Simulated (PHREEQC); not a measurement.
NaCl is added in steps, without added water, to 1 kg of water holding 0.051 mol CdSO4, 0.00018 mol KCl and 0.00044 mol HCl, at 25 °C. O2 is buffered at 0.21 atm. The system is closed to CO2. Only these solids could form: Cd(OH)2, CdOHCl, Halite, Mirabilite.

Base run: PHREEQC, ion-association model, wateq4f.dat. Each further column changes one thing. The table gives pH.

```
NaCl added (mol)  base  temperature from 25 to 45 °C  temperature from 25 to 20 °C  CdSO4 from 0.051 to 0.255 mol/kgw  no solid may form
----------------  ----  ----------------------------  ----------------------------  ---------------------------------  -----------------
0                 3.69                          3.79                          3.68                               3.84               3.69
0.007969          3.70                          3.80                          3.68                               3.85               3.70
0.01753           3.71                          3.81                          3.69                               3.85               3.71
0.0255            3.72                          3.82                          3.70                               3.86               3.72
0.03347           3.72                          3.83                          3.70                               3.86               3.72
0.04303           3.73                          3.83                          3.71                               3.87               3.73
0.051             3.73                          3.84                          3.71                               3.87               3.73
```

 Away from 25 °C the constants follow the database's enthalpies or fits; those with neither stay at their 25 °C values.
